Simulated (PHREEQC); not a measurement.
PHREEQC input (ion-association model, phreeqc.dat):

```
SOLUTION 1
  temp 25
  units mol/kgw
  pH 7 charge
END
SELECTED_OUTPUT 1
  -reset false
  -pH true
  -pe true
  -ionic_strength true
  -water true
  -totals Si
  -molalities H+ H4SiO4 OH- O2 H3SiO4- H2SiO4-2
  -equilibrium_phases SiO2(a)
PRINT
  -reset false
USE solution 1
REACTION_TEMPERATURE 1
  0 6.7 13.3 20 26.7 33.3 40 46.7 53.3 60 66.7 73.3 80 86.7 93.3 100
EQUILIBRIUM_PHASES 1
  SiO2(a) 0 0.1
  O2(g) -0.68 10
END
```

Selected output (columns that matter, 16 of 16 rows; T (°C) added in front):

```
T (°C)	pH	mu	Si	m_H+	m_H4SiO4	m_OH-	SiO2(a)
0	6.6038	2.4916e-07	0.0011585	2.4916e-07	0.0011582	4.6296e-09	0.098842
6.7	6.5033	3.1407e-07	0.0013426	3.1407e-07	0.0013423	6.9579e-09	0.098657
13.3	6.4114	3.8805e-07	0.0015422	3.8805e-07	0.0015419	1.0129e-08	0.098458
20	6.3248	4.7377e-07	0.0017639	4.7377e-07	0.0017635	1.4472e-08	0.098236
26.7	6.2441	5.7053e-07	0.0020054	5.7053e-07	0.0020048	2.0209e-08	0.097995
33.3	6.1699	6.7684e-07	0.0022631	6.7684e-07	0.0022625	2.75e-08	0.097737
40	6.0995	7.9602e-07	0.0025453	7.9602e-07	0.0025446	3.686e-08	0.097455
46.7	6.0336	9.2652e-07	0.0028487	9.2652e-07	0.0028478	4.8493e-08	0.097152
53.3	5.9728	1.066e-06	0.0031685	1.066e-06	0.0031675	6.246e-08	0.096832
60	5.9148	1.2183e-06	0.0035146	1.2184e-06	0.0035135	7.9455e-08	0.096486
66.7	5.8604	1.3812e-06	0.0038827	1.3812e-06	0.0038814	9.9531e-08	0.096118
73.3	5.81	1.5513e-06	0.0042668	1.5513e-06	0.0042654	1.2251e-07	0.095734
80	5.7619	1.7331e-06	0.0046788	1.7331e-06	0.0046772	1.4924e-07	0.095322
86.7	5.7167	1.9234e-06	0.0051129	1.9234e-06	0.0051112	1.7946e-07	0.094888
93.3	5.6749	2.1183e-06	0.0055622	2.1183e-06	0.0055603	2.1266e-07	0.094439
100	5.635	2.3225e-06	0.0060403	2.3225e-06	0.0060382	2.4976e-07	0.093961
```

At this temperature some constants are extrapolated from 25 °C, and those without enthalpy data are left unchanged.
